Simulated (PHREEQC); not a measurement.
Part of a PHREEQC output (ion-association model, phreeqc.dat) (species under 1e-09 mol/kgw left out):

```
Initial solution 1.

-----------------------------Solution composition------------------------------

	Elements           Molality       Moles

	Cl                3.600e-01   3.600e-01
	Mn(2)             1.800e-01   1.800e-01

----------------------------Description of solution----------------------------

                                       pH  =   5.705      Charge balance
                                       pe  =   4.000
    Specific Conductance (µS/cm,  43°C)  = 34961
                        Density (g/cm³)  =   1.00963
                               Volume (L)  =   1.01290
                        Activity of water  =   0.992
                 Ionic strength (mol/kgw)  =   4.503e-01
                       Mass of water (kg)  =   1.000e+00
                 Total alkalinity (eq/kg)  =   1.347e-15
                       Temperature (°C)  =  43.00
                  Electrical balance (eq)  =   1.708e-12
 Percent error, 100*(Cat-|An|)/(Cat+|An|)  =   0.00
                               Iterations  =   5
                                  Total H  = 1.110124e+02
                                  Total O  = 5.550622e+01

----------------------------Distribution of species----------------------------

                                               Log       Log       Log    mole V
   Species          Molality    Activity  Molality  Activity     Gamma  cm³/mol

   H+              2.588e-06   1.973e-06    -5.587    -5.705    -0.118      0.00
   OH-             2.825e-08   1.787e-08    -7.549    -7.748    -0.199     -2.57
   H2O             5.551e+01   9.916e-01     1.744    -0.004     0.000     18.18
Cl            3.600e-01
   Cl-             3.137e-01   2.035e-01    -0.503    -0.692    -0.188     18.95
   MnCl+           4.117e-02   2.800e-02    -1.385    -1.553    -0.167      0.28
   MnCl2           2.242e-03   2.487e-03    -2.649    -2.604     0.045     68.35
   MnCl3-          2.049e-04   1.393e-04    -3.688    -3.856    -0.167     44.67
Mn(2)         1.800e-01
   Mn+2            1.364e-01   3.378e-02    -0.865    -1.471    -0.606    -16.65
   MnCl+           4.117e-02   2.800e-02    -1.385    -1.553    -0.167      0.28
   MnCl2           2.242e-03   2.487e-03    -2.649    -2.604     0.045     68.35
   MnCl3-          2.049e-04   1.393e-04    -3.688    -3.856    -0.167     44.67
   MnOH+           2.560e-06   1.741e-06    -5.592    -5.759    -0.167     (0)

------------------------------Saturation indices-------------------------------

  Phase               SI** log IAP   log K(316 K,   1 atm)

  H2(g)           -19.50    -22.63   -3.13  H2
  H2O(g)           -1.07     -0.00    1.07  H2O
  Hausmannite      -7.62     49.21   56.83  Mn3O4
  Manganite        -5.70     19.64   25.34  MnOOH
  O2(g)           -38.64    -41.64   -3.00  O2
  Pyrochroite      -5.27      9.93   15.20  Mn(OH)2
  Pyrolusite       -9.33     29.34   38.66  MnO2:H2O

**For a gas, SI = log10(fugacity). Fugacity = pressure * phi / 1 atm.
  For ideal gases, phi = 1.
```

Task: What share of the Cl does its main species hold, and what mean charge does dissolved Cl carry?

Result: Cl- holds 87 % of the Cl; over all its species the charge per Cl is -0.76.

This is a speciation only: nothing precipitates in the calculation. At this temperature some constants are extrapolated from 25 °C, and those without enthalpy data are left unchanged. Rows of some solids may be left out of the saturation table. The pe isn't typed and stays at its default of 4, so the indices of metals, sulfur and redox gases mean little. The printed conductance leaves out ions that have no diffusion coefficient in the database. Solids whose constants lack an enthalpy keep their 25 °C log K in the table.
